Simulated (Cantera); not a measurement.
Standard-state values (1 bar) from the NASA 1993 polynomials, evaluated with Cantera. Values are per mole of reaction as written; species without (g) are pure solids or liquids, kept so even where they would boil at 1 bar.

Question: Between 350 and 1950 K, where is each reaction favourable under standard conditions?
- H2O2(g) + 2 K(g) = 2 KOH

Answer: 
- H2O2(g) + 2 K(g) = 2 KOH: ΔG° is -752 kJ at 350 K and -304 kJ at 1950 K; it stays negative (K > 1). ΔH° is -764 kJ and ΔS° -236 J/K at 1950 K.
